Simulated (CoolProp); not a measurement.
1-butene at 272.82 K and 0.0964 MPa is throttled through a valve to 0.00252 MPa with no heat exchange. Each further row changes one setting.

Computed with CoolProp (reference Helmholtz-energy equation of state, Lemmon 2005). It is a short technical equation, of lower accuracy than the large ones.

```
case                          temperature change (K)  final density (kg/m³)
----------------------------  ----------------------  ---------------------
as stated                                       -3.7                 0.0633
outlet pressure 0.000756 MPa                    -3.8                 0.0190
outlet pressure 0.00328 MPa                     -3.7                 0.0824
```
